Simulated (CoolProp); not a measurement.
A single-stage vapour-compression cycle with the fluid: evaporating at 285.15 K (dew point), condensing at 306.15 K (bubble point), superheat 8 K, subcooling 2 K, compressor efficiency 0.65, no pressure losses. The same conditions are run with several fluids, on thermodynamics alone (safety and materials aside).

Computed with CoolProp (reference Helmholtz-energy equation of state of each fluid (R1224YDZ: Akasaka 2023; R125: Lemmon 2005; c-C4F8 (RC318): Platzer 1990; CF3OCH3 (HFE-143m): Akasaka 2012; sulfur dioxide: Gao 2016; R507A: Lemmon 2003)). The equations of Platzer and Polt are older, rougher fits. Blends and air are pseudo-pure fits.

Task: Rank R1224YDZ, R125, c-C4F8 (RC318), CF3OCH3 (HFE-143m), sulfur dioxide, R507A by cooling COP, highest first.

Result: R1224YDZ (8.27), sulfur dioxide (8.09), CF3OCH3 (HFE-143m) (8.01), c-C4F8 (RC318) (7.96), R507A (7.48), R125 (7.36)

```
fluid               pressure ratio  discharge temperature (K)  refrigerating effect (kJ/kg)  volumetric capacity (kJ/m³)
------------------  --------------  -------------------------  ----------------------------  ---------------------------
R1224YDZ                      2.14                      319.6                           155                          894
R125                          1.76                      319.3                           105                         6050
c-C4F8 (RC318)                1.99                      311.2                          95.1                         1690
CF3OCH3 (HFE-143m)            1.87                      320.9                           169                         2990
sulfur dioxide                2.05                      361.4                           348                         2380
R507A                         1.76                      321.1                           131                         5780
```
